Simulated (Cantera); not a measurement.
A Cantera script and what it prints.

```python
import numpy as np
import cantera as ct

gas_names = [...]  # 169 gases of nasa_gas.yaml made of C, H, N, O
cond_names = """
    C(gr) C6H6(L) C7H8(L) C8H18(L),n-octa H2O(s) H2O(L)
""".split()


# ... load() reads the species with a 1 bar reference pressure and builds the phases ...
atoms = {
    'CO': {'C': 1, 'O': 1},
    'NH3': {'N': 1, 'H': 3},
}
top_T = {'C(gr)': 4500}  # K; cautious upper limits of use, not melting points


# ... equilibrate(T, P, feed) seeds the gas with the atoms and calls Mixture.equilibrate('TP', solver="vcs", rtol=1e-11, max_steps=5000) ...
results = []
feed = {'CO': 1, 'NH3': 2.2}  # mol
P = 1000  # Pa
for T in [2000, 2500, 3000, 3500, 4000, 4500, 5000]:
    mix = equilibrate(T, P, feed)
    results.append((T, P, feed, dict(zip(mix.species_names, mix.species_moles))))

top = {s: max(r[3][s] / sum(r[3][g] for g in gas_names) for r in results) for s in gas_names}
cols = sorted((s for s in top if top[s] > 1e-06), key=lambda s: -top[s])[:7]
seen = [c for c in cond_names if any(r[3].get(c, 0) > 1e-12 for r in results)]
print("log10 of partial pressures in bar; condensed amounts in mol")
print(f"{'T/K':>10s}" + "".join(f"{s[:9]:>10s}" for s in cols + seen))
for T, P, feed, n in results:
    ng = sum(n[g] for g in gas_names)
    print(f"{T:10.4g}" + "".join(f"{np.log10(max(n[s] / ng * P / 1e5, 1e-99)):10.3f}" for s in cols)
          + "".join(f"{n.get(c, 0):10.4g}" for c in seen))
```

It prints:

```
log10 of partial pressures in bar; condensed amounts in mol
       T/K         H        H2        N2        CO         N         O         C
      2000    -3.899    -2.221    -2.694    -2.735   -10.392   -11.083   -12.814
      2500    -2.763    -2.326    -2.730    -2.772    -7.899    -8.436    -9.793
      3000    -2.231    -2.859    -2.842    -2.883    -6.277    -6.882    -7.647
      3500    -2.131    -3.805    -2.893    -2.934    -5.101    -5.842    -6.007
      4000    -2.123    -4.652    -2.910    -2.946    -4.206    -4.879    -4.930
      4500    -2.130    -5.338    -2.964    -2.980    -3.528    -4.112    -4.132
      5000    -2.153    -5.923    -3.141    -3.110    -3.050    -3.540    -3.549
```

These are equilibrium values from Cantera (NASA tables, ideal gas, pure condensed phases), not measurements of a reactor.
